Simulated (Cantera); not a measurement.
Input (Python, Cantera) and output of one run.

```python
import numpy as np
import cantera as ct

gas_names = """
    CL CLO CL2 Fe FeCL FeCL2 FeCL3 FeO Fe2CL4 Fe2CL6 N NO NO2 NO3 N2 N2O O O2 O3
""".split()
cond_names = """
    Fe(a) Fe(c) Fe(d) Fe(L) FeCL2(s) FeCL2(L) FeCL3(s) FeCL3(L) FeO(s) FeO(L) Fe2O3(s) Fe3O4(s)
""".split()


# ... load() reads the species with a 1 bar reference pressure and builds the phases ...
atoms = {
    'Fe3O4': {'Fe': 3, 'O': 4},
    'Cl2': {'CL': 2},
    'N2': {'N': 2},
}
top_T = {'Fe2O3(s)': 1830, 'Fe3O4(s)': 1870}  # K; cautious upper limits of use, not melting points


# ... equilibrate(T, P, feed) seeds the gas with the atoms and calls Mixture.equilibrate('TP', solver="gibbs", rtol=1e-10, max_steps=50000) ...
results = []
P = 30000  # Pa
for T in [1000, 1050, 1100, 1150, 1200, 1250, 1300, 1350, 1400]:
    for m in [0.17, 0.25, 0.32, 0.4, 0.48, 0.56, 0.63, 0.71, 0.79, 0.87, 0.94, 1]:
        feed = {'Fe3O4': 1, 'Cl2': m, 'N2': 0.56}  # mol
        mix = equilibrate(T, P, feed)
        results.append((T, P, feed, dict(zip(mix.species_names, mix.species_moles))))

for T, P, feed, n in results:
    print(f"{T:7g} {feed['Cl2']:10.4g}  " + (" + ".join(c for c in cond_names if n.get(c, 0) > 1e-12) or "gas only"))
```

It prints:

```
   1000       0.17  FeCL2(L) + Fe2O3(s) + Fe3O4(s)
   1000       0.25  FeCL2(L) + Fe2O3(s) + Fe3O4(s)
   1000       0.32  FeCL2(L) + Fe2O3(s) + Fe3O4(s)
   1000        0.4  FeCL2(L) + Fe2O3(s)
   1000       0.48  Fe2O3(s)
   1000       0.56  Fe2O3(s)
   1000       0.63  Fe2O3(s)
   1000       0.71  Fe2O3(s)
   1000       0.79  Fe2O3(s)
   1000       0.87  Fe2O3(s)
   1000       0.94  Fe2O3(s)
   1000          1  Fe2O3(s)
   1050       0.17  Fe2O3(s) + Fe3O4(s)
   1050       0.25  Fe2O3(s) + Fe3O4(s)
   1050       0.32  Fe2O3(s) + Fe3O4(s)
   1050        0.4  Fe2O3(s) + Fe3O4(s)
   1050       0.48  Fe2O3(s)
   1050       0.56  Fe2O3(s)
   1050       0.63  Fe2O3(s)
   1050       0.71  Fe2O3(s)
   1050       0.79  Fe2O3(s)
   1050       0.87  Fe2O3(s)
   1050       0.94  Fe2O3(s)
   1050          1  Fe2O3(s)
   1100       0.17  Fe2O3(s) + Fe3O4(s)
   1100       0.25  Fe2O3(s) + Fe3O4(s)
   1100       0.32  Fe2O3(s) + Fe3O4(s)
   1100        0.4  Fe2O3(s) + Fe3O4(s)
   1100       0.48  Fe2O3(s)
   1100       0.56  Fe2O3(s)
   1100       0.63  Fe2O3(s)
   1100       0.71  Fe2O3(s)
   1100       0.79  Fe2O3(s)
   1100       0.87  Fe2O3(s)
   1100       0.94  Fe2O3(s)
   1100          1  Fe2O3(s)
   1150       0.17  Fe2O3(s) + Fe3O4(s)
   1150       0.25  Fe2O3(s) + Fe3O4(s)
   1150       0.32  Fe2O3(s) + Fe3O4(s)
   1150        0.4  Fe2O3(s) + Fe3O4(s)
   1150       0.48  Fe2O3(s)
   1150       0.56  Fe2O3(s)
   1150       0.63  Fe2O3(s)
   1150       0.71  Fe2O3(s)
   1150       0.79  Fe2O3(s)
   1150       0.87  Fe2O3(s)
   1150       0.94  Fe2O3(s)
   1150          1  Fe2O3(s)
   1200       0.17  Fe2O3(s) + Fe3O4(s)
   1200       0.25  Fe2O3(s) + Fe3O4(s)
   1200       0.32  Fe2O3(s) + Fe3O4(s)
   1200        0.4  Fe2O3(s) + Fe3O4(s)
   1200       0.48  Fe2O3(s)
   1200       0.56  Fe2O3(s)
   1200       0.63  Fe2O3(s)
   1200       0.71  Fe2O3(s)
   1200       0.79  Fe2O3(s)
   1200       0.87  Fe2O3(s)
   1200       0.94  Fe2O3(s)
   1200          1  Fe2O3(s)
   1250       0.17  Fe2O3(s) + Fe3O4(s)
   1250       0.25  Fe2O3(s) + Fe3O4(s)
   1250       0.32  Fe2O3(s) + Fe3O4(s)
   1250        0.4  Fe2O3(s)
   1250       0.48  Fe2O3(s)
   1250       0.56  Fe2O3(s)
   1250       0.63  Fe2O3(s)
   1250       0.71  Fe2O3(s)
   1250       0.79  Fe2O3(s)
   1250       0.87  Fe2O3(s)
   1250       0.94  Fe2O3(s)
   1250          1  Fe2O3(s)
   1300       0.17  Fe2O3(s) + Fe3O4(s)
   1300       0.25  Fe2O3(s) + Fe3O4(s)
   1300       0.32  Fe2O3(s) + Fe3O4(s)
   1300        0.4  Fe2O3(s)
   1300       0.48  Fe2O3(s)
   1300       0.56  Fe2O3(s)
   1300       0.63  Fe2O3(s)
   1300       0.71  Fe2O3(s)
   1300       0.79  Fe2O3(s)
   1300       0.87  Fe2O3(s)
   1300       0.94  Fe2O3(s)
   1300          1  Fe2O3(s)
   1350       0.17  Fe2O3(s) + Fe3O4(s)
   1350       0.25  Fe2O3(s) + Fe3O4(s)
   1350       0.32  Fe2O3(s) + Fe3O4(s)
   1350        0.4  Fe2O3(s)
   1350       0.48  Fe2O3(s)
   1350       0.56  Fe2O3(s)
   1350       0.63  Fe2O3(s)
   1350       0.71  Fe2O3(s)
   1350       0.79  Fe2O3(s)
   1350       0.87  Fe2O3(s)
   1350       0.94  Fe2O3(s)
   1350          1  Fe2O3(s)
   1400       0.17  Fe2O3(s) + Fe3O4(s)
   1400       0.25  Fe2O3(s) + Fe3O4(s)
   1400       0.32  Fe2O3(s) + Fe3O4(s)
   1400        0.4  Fe2O3(s)
   1400       0.48  Fe2O3(s)
   1400       0.56  Fe2O3(s)
   1400       0.63  Fe2O3(s)
   1400       0.71  Fe2O3(s)
   1400       0.79  Fe2O3(s)
   1400       0.87  Fe2O3(s)
   1400       0.94  Fe2O3(s)
   1400          1  Fe2O3(s)
```

Method: chemical equilibrium by Gibbs-energy minimisation in Cantera with the NASA 1993 tables (ideal gas, pure condensed phases). Mutual solubility and eutectic melting of coexisting phases are not modelled.
